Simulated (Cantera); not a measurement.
A closed system holds: 1 mol CHF₃, 0.66 mol HCl, held at 1675 K and 2.20 mbar.

These are equilibrium values from Cantera (NASA tables, ideal gas, pure condensed phases), not measurements of a reactor. Candidate condensed phases: C, C₆H₆, C₇H₈, C₈H₁₈; 118 gas species. Gases not in the tables: C₂F₆ and larger saturated fluorocarbons. Kinetics and transport are ignored.

Base state: HF 0.621, Cl 0.232, CF₄ 0.127, HCl 0.00956, Cl₂ 0.00420, CF₂ 0.00335, F 0.00165, CClF₃ 0.000405 (mole fractions); condensed: C(graphite).

Task: What changes in the equilibrium state with this change: temperature from 1675 K to 3300 K?

Result: 
```
species             before     after
----------------  --------  --------
F                  0.00165     0.428
H                  1.97e-7     0.187
HF                   0.621     0.130
CF₄                  0.127     <1e-9
C                    <1e-9    0.0670
C₃                   <1e-9    0.0265
C₂                   <1e-9    0.0131
CF                 1.11e-6    0.0189
Cl                   0.232     0.127
CClF₃             0.000405     <1e-9
C₂H                  <1e-9  0.000308
C(graphite), mol     0.655         0
```
